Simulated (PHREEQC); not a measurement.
Consider water at 25 °C with 0.036 mol/kgw K2CO3, 0.0028 mol/kgw K2SO4 and 0.013 mol/kgw KBr. Closed to the air; pH follows from the charge balance.

The numbers come from PHREEQC with the Pitzer model, pitzer.dat.

Task: Give the saturation index SI = log(IAP/K) of Kalicinite (KHCO3), Arcanite (K2SO4), before anything precipitates. Which could form?

Result: Kalicinite -4.38; Arcanite -3.53. All of them are undersaturated. (pH 11.21.)
